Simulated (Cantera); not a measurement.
An adiabatic, constant-volume homogeneous reactor starts with C2H4 : O2 : N2 = 1 : 4.35 : 16.3 (molar parts), equivalence ratio 0.69, at 1025 K and 12.0 bar. Integrator tolerance rtol = 1e-08.

Detailed kinetics in Cantera: GRI-Mech 3.0 (53 species, 325 reactions). GRI-Mech 3.0 was tuned for natural gas; its chemistry of ethylene as a main component is partial and can be far from experiment. The pressure lies above the range GRI-Mech 3.0 was tuned for (to about 10 atm).

```tsv
quantity	before	after
time of steepest temperature rise	44.7 ms	74.9 ms
temperature at 0.100 s	2792 K	2755 K
equilibrium temperature	2792 K	2755 K
x(C2H4) at 0.100 s	<1e-12 (gas-phase equilibrium <1e-12)	<1e-12 (gas-phase equilibrium <1e-12)
x(O2) at 0.100 s	0.0547 (gas-phase equilibrium 0.0547)	0.0558 (gas-phase equilibrium 0.0558)
x(H2O) at 0.100 s	0.0854 (gas-phase equilibrium 0.0854)	0.0840 (gas-phase equilibrium 0.0840)
x(HO2) at 0.100 s	2.28e-5 (gas-phase equilibrium 2.28e-5)	1.70e-5 (gas-phase equilibrium 1.70e-5)
x(CH4) at 0.100 s	<1e-12 (gas-phase equilibrium <1e-12)	<1e-12 (gas-phase equilibrium <1e-12)
```

**Question.** Which change was made?
A. initial temperature 1025 to 1798 K
B. pressure from 12.0 bar to 5.00 bar
C. constant pressure in place of constant volume
D. N2 16.3 to 34 parts

**Answer.** B, pressure from 12.0 bar to 5.00 bar
